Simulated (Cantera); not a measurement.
A Cantera script and what it prints.

```python
import numpy as np
import cantera as ct

gas_names = """
    NO N VO2
""".split()
cond_names = """
    V(cr) V(L) V2O5(s) V2O5(L) VO(s) VO(L) VN(s)
""".split()


# ... load() reads the species with a 1 bar reference pressure and builds the phases ...
species = {s.name: s for s in load("nasa_gas.yaml", gas_names) + load("nasa_condensed.yaml", cond_names)}
# Each term lists the table entries of one substance; the one whose range holds T is used.
reactions = {
    '3 V + V2O5 = 5 VO':
        [(-3, ['V(cr)', 'V(L)']), (-1, ['V2O5(s)', 'V2O5(L)']), (5, ['VO(s)', 'VO(L)'])],
    '2 NO(g) + VN = 3 N(g) + VO2(g)':
        [(-2, ['NO']), (-1, ['VN(s)']), (3, ['N']), (1, ['VO2'])],
}


def pick(names, T):
    return next(species[n] for n in names if species[n].thermo.min_temp <= T <= species[n].thermo.max_temp)


results = []
for label, terms in reactions.items():
    print(label)
    print("     T/K   dH/kJ  dS/(J/K)   dG/kJ   log10 K")
    for T in [800, 950, 1100, 1250, 1400, 1550, 1700, 1850]:
        used = [(nu, pick(names, T)) for nu, names in terms]
        dH = sum(nu * s.thermo.h(T) for nu, s in used) / 1e6
        dS = sum(nu * s.thermo.s(T) for nu, s in used) / 1e3
        dG = dH - T * dS / 1e3
        logK = -dG * 1e6 / (ct.gas_constant * T * np.log(10))
        results.append((label, T, dH, dS, dG, logK, [s.name for _, s in used]))
        print(f"{T:8g} {dH:8.1f} {dS:8.1f} {dG:8.1f} {logK:8.2f}")
```

It prints:

```
3 V + V2O5 = 5 VO
     T/K   dH/kJ  dS/(J/K)   dG/kJ   log10 K
     800   -599.0     -3.9   -595.9    38.91
     950   -660.0    -68.2   -595.2    32.72
    1100   -656.6    -64.9   -585.2    27.79
    1250   -651.9    -60.9   -575.8    24.06
    1400   -646.2    -56.6   -566.9    21.15
    1550   -639.4    -52.0   -558.8    18.83
    1700   -631.6    -47.2   -551.4    16.94
    1850   -622.9    -42.3   -544.6    15.38
2 NO(g) + VN = 3 N(g) + VO2(g)
     T/K   dH/kJ  dS/(J/K)   dG/kJ   log10 K
     800   1222.3    271.5   1005.1   -65.62
     950   1222.1    271.3    964.4   -53.02
    1100   1221.5    270.7    923.7   -43.86
    1250   1220.5    269.9    883.2   -36.90
    1400   1219.2    268.9    842.7   -31.44
    1550   1217.6    267.8    802.5   -27.04
    1700   1215.7    266.7    762.4   -23.42
    1850   1213.5    265.4    722.5   -20.40
```

Source: NASA polynomial tables (part measured, part estimated), evaluated in Cantera. VN, VO: taken at fixed stoichiometry. Condensed species are held in their standard states even where they would react or evaporate.
